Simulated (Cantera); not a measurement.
Cantera run:

```python
import numpy as np
import cantera as ct

gas_names = """
    O2 SO3
""".split()
cond_names = """
    Fe2S3O12(s) FeS(a) FeS(b) FeS(c) FeS(L)
""".split()


def load(file, names, dense=False):
    # The tables refer to 1 bar. Condensed volumes are neglected.
    table = {s.name: s for s in ct.Species.list_from_file(file)}
    out = []
    for n in names:
        d = dict(table[n].input_data)
        d["thermo"] = dict(d["thermo"], **{"reference-pressure": 1e5})
        if dense:
            d["equation-of-state"] = {"model": "constant-volume", "density": "1e6 g/cm^3"}
        out.append(ct.Species.from_dict(d))
    return out


species = {s.name: s for s in load("nasa_gas.yaml", gas_names) + load("nasa_condensed.yaml", cond_names)}
# Each term lists the table entries of one substance; the one whose range holds T is used.
reactions = {
    '2 Fe2(SO4)3 = 4 FeS + 9 O2(g) + 2 SO3(g)':
        [(-2, ['Fe2S3O12(s)']), (4, ['FeS(a)', 'FeS(b)', 'FeS(c)', 'FeS(L)']), (9, ['O2']), (2, ['SO3'])],
}


def pick(names, T):
    return next(species[n] for n in names if species[n].thermo.min_temp <= T <= species[n].thermo.max_temp)


results = []
for label, terms in reactions.items():
    print(label)
    print("     T/K   dH/kJ  dS/(J/K)   dG/kJ   log10 K")
    for T in [473, 523, 573, 623, 673, 723, 773]:
        used = [(nu, pick(names, T)) for nu, names in terms]
        dH = sum(nu * s.thermo.h(T) for nu, s in used) / 1e6
        dS = sum(nu * s.thermo.s(T) for nu, s in used) / 1e3
        dG = dH - T * dS / 1e3
        logK = -dG * 1e6 / (ct.gas_constant * T * np.log(10))
        results.append((label, T, dH, dS, dG, logK, [s.name for _, s in used]))
        print(f"{T:8g} {dH:8.1f} {dS:8.1f} {dG:8.1f} {logK:8.2f}")
```

It prints:

```
2 Fe2(SO4)3 = 4 FeS + 9 O2(g) + 2 SO3(g)
     T/K   dH/kJ  dS/(J/K)   dG/kJ   log10 K
     473   3984.9   2029.3   3025.0  -334.06
     523   3985.8   2031.2   2923.5  -291.98
     573   3985.9   2031.2   2822.0  -257.24
     623   3985.7   2031.0   2720.4  -228.08
     673   3982.2   2025.6   2619.0  -203.27
     723   3977.9   2019.5   2517.8  -181.90
     773   3973.2   2013.2   2417.0  -163.32
```

Cantera with NASA thermochemical tables; ideal gases at 1 bar, condensed phases pure. FeS: taken at fixed stoichiometry. Condensed species are held in their standard states even where they would react or evaporate.
